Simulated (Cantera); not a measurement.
An adiabatic, constant-volume homogeneous reactor starts with 17.8 % CH4, 5.87 % H2, 16.0 % O2, 60.3 % N2, at 1223 K and 3.40 bar.

Cantera simulation using GRI-Mech 3.0 (53 species, 325 reactions); the numbers are that mechanism's predictions, not measurements.

Q: Predict: time of steepest temperature rise; temperature at 6.00 s; equilibrium temperature; x(CH4) at 6.00 s; x(H2) at 6.00 s; x(O2) at 6.00 s; x(HCO) at 6.00 s; x(CH2O) at 6.00 s; x(H2O2) at 6.00 s.

A: 
| Quantity | Result |
|---|---|
| time of steepest temperature rise | 1.79 ms |
| temperature at 6.00 s | 2428 K |
| equilibrium temperature | 2428 K |
| x(CH4) at 6.00 s | 4.68e-9 (gas-phase equilibrium 5.30e-9) |
| x(H2) at 6.00 s | 0.236 (gas-phase equilibrium 0.236) |
| x(O2) at 6.00 s | 4.60e-7 (gas-phase equilibrium 4.60e-7) |
| x(HCO) at 6.00 s | 5.52e-7 (gas-phase equilibrium 5.52e-7) |
| x(CH2O) at 6.00 s | 1.05e-7 (gas-phase equilibrium 1.05e-7) |
| x(H2O2) at 6.00 s | 1.26e-9 (gas-phase equilibrium 1.26e-9) |
